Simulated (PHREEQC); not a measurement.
PHREEQC input (ion-association model, phreeqc.dat):

```
SOLUTION 1
  temp 25
  units mmol/kgw
  pH 7 charge
  P 28
  N(-3) 1.54
END
```

Output:

```
Initial solution 1.

-----------------------------Solution composition------------------------------

	Elements           Molality       Moles

	N(-3)             1.540e-03   1.540e-03
	P                 2.800e-02   2.800e-02

----------------------------Description of solution----------------------------

                                       pH  =   2.012      Charge balance
                                       pe  =   4.000
    Specific Conductance (µS/cm,  25°C)  = 3939
                        Density (g/cm³)  =   0.99863
                               Volume (L)  =   1.00415
                        Activity of water  =   0.999
                 Ionic strength (mol/kgw)  =   1.227e-02
                       Mass of water (kg)  =   1.000e+00
                 Total alkalinity (eq/kg)  =  -2.646e-02
                       Temperature (°C)  =  25.00
                  Electrical balance (eq)  =  -7.505e-11
 Percent error, 100*(Cat-|An|)/(Cat+|An|)  =  -0.00
                               Iterations  =   8
                                  Total H  = 1.111011e+02
                                  Total O  = 5.561822e+01

----------------------------Distribution of species----------------------------

                                               Log       Log       Log    mole V
   Species          Molality    Activity  Molality  Activity     Gamma  cm³/mol

   H+              1.073e-02   9.731e-03    -1.969    -2.012    -0.043      0.00
   OH-             1.167e-12   1.039e-12   -11.933   -11.983    -0.050     -4.02
   H2O             5.551e+01   9.993e-01     1.744    -0.000     0.000     18.07
H(0)          1.337e-15
   H2              6.685e-16   6.704e-16   -15.175   -15.174     0.001     28.61
N(-3)         1.540e-03
   NH4+            1.540e-03   1.367e-03    -2.812    -2.864    -0.052     18.03
   NH3             7.982e-11   8.005e-11   -10.098   -10.097     0.001     24.42
O(0)          0.000e+00
   O2              0.000e+00   0.000e+00   -62.034   -62.033     0.001     30.40
P             2.800e-02
   H3PO4           1.573e-02   1.577e-02    -1.803    -1.802     0.001     47.41
   H2PO4-          1.227e-02   1.101e-02    -1.911    -1.958    -0.047     33.30
   HPO4-2          1.091e-07   7.024e-08    -6.962    -7.153    -0.191      7.01
   PO4-3           9.043e-18   3.254e-18   -17.044   -17.488    -0.444    -22.58

------------------------------Saturation indices-------------------------------

  Phase               SI** log IAP   log K(298 K,   1 atm)

  H2(g)           -12.07    -15.17   -3.10  H2
  H2O(g)           -1.50     -0.00    1.50  H2O
  NH3(g)          -11.89    -10.10    1.80  NH3
  O2(g)           -59.14    -62.03   -2.89  O2

**For a gas, SI = log10(fugacity). Fugacity = pressure * phi / 1 atm.
  For ideal gases, phi = 1.
```

No solid was allowed to form. Species that the database lacks are ignored. Rows of some solids may be left out of the saturation table. The pe isn't typed and stays at its default of 4, so the indices of metals, sulfur and redox gases mean little.
